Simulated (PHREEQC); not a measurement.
PHREEQC input (ion-association model, wateq4f.dat):

```
SOLUTION_SPECIES
  PO4-3 + 3H+ = H3PO4  # constants of phreeqc.dat
    -log_k 21.721
    -delta_h -10.1 kJ
SOLUTION 1
  temp 75
  units mol/kgw
  pH 7 charge
  P 0.01
  K 0.01
  S(6) 0.11
END
```

Output (species under 1e-08 mol/kgw left out):

```
Initial solution 1.

-----------------------------Solution composition------------------------------

	Elements           Molality       Moles

	K                 1.000e-02   1.000e-02
	P                 1.000e-02   1.000e-02
	S(6)              1.100e-01   1.100e-01

----------------------------Description of solution----------------------------

                                       pH  =   1.059      Charge balance
                                       pe  =   4.000
                        Activity of water  =   0.996
                 Ionic strength (mol/kgw)  =   1.266e-01
                       Mass of water (kg)  =   1.000e+00
                 Total alkalinity (eq/kg)  =  -2.200e-01
                       Temperature (°C)  =  75.00
                  Electrical balance (eq)  =  -4.163e-17
 Percent error, 100*(Cat-|An|)/(Cat+|An|)  =  -0.00
                               Iterations  =  12
                                  Total H  = 1.112524e+02
                                  Total O  = 5.598622e+01

----------------------------Distribution of species----------------------------

                                               Log       Log       Log    mole V
   Species          Molality    Activity  Molality  Activity     Gamma  cm³/mol

   H+              1.090e-01   8.724e-02    -0.963    -1.059    -0.097      0.00
   H2O             5.551e+01   9.959e-01     1.744    -0.002     0.000     18.48
K             1.000e-02
   K+              9.657e-03   7.003e-03    -2.015    -2.155    -0.140     (0)
   KSO4-           3.432e-04   2.592e-04    -3.464    -3.586    -0.122     (0)
P             1.000e-02
   H3PO4           9.401e-03   9.679e-03    -2.027    -2.014     0.013     (0)
   H2PO4-          5.989e-04   4.523e-04    -3.223    -3.345    -0.122     (0)
S(6)          1.100e-01
   HSO4-           1.016e-01   7.526e-02    -0.993    -1.123    -0.130     (0)
   SO4-2           8.026e-03   2.496e-03    -2.096    -2.603    -0.507     (0)
   KSO4-           3.432e-04   2.592e-04    -3.464    -3.586    -0.122     (0)

------------------------------Saturation indices-------------------------------

  Phase               SI** log IAP   log K(348 K,   1 atm)

  H2(g)           -10.12    -13.45   -3.34  H2
  H2O(g)           -0.40     -0.00    0.40  H2O
  O2(g)           -48.56    -51.66   -3.10  O2

**For a gas, SI = log10(fugacity). Fugacity = pressure * phi / 1 atm.
  For ideal gases, phi = 1.
```

No solid was allowed to form. Complexes and solids missing from the database can't appear. H3PO4, which wateq4f.dat lacks, is added to it with the constant of phreeqc.dat. At this temperature some constants are extrapolated from 25 °C, and those without enthalpy data are left unchanged. Rows of some solids may be left out of the saturation table. The pe isn't typed and stays at its default of 4, so the indices of metals, sulfur and redox gases mean little. Solids whose constants lack an enthalpy keep their 25 °C log K in the table.
